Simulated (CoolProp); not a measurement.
The fluid at 257.29 K and 0.195 MPa is throttled through a valve to 0.129 MPa with no heat exchange. The same conditions are run with several fluids, on thermodynamics alone (safety and materials aside).

Values from CoolProp's reference Helmholtz-energy equation of state of each fluid (cis-2-butene: Lemmon 2005; toluene: Lemmon 2006; octamethyltrisiloxane (MDM): Thol 2017; acetone: Lemmon 2006; n-butane: Bücker 2006).

```json
[
 {"fluid": "cis-2-butene", "final density (kg/m³)": "662"},
 {"fluid": "toluene", "final density (kg/m³)": "900"},
 {"fluid": "octamethyltrisiloxane (MDM)", "final density (kg/m³)": "856"},
 {"fluid": "acetone", "final density (kg/m³)": "829"},
 {"fluid": "n-butane", "final density (kg/m³)": "618"}
]
```
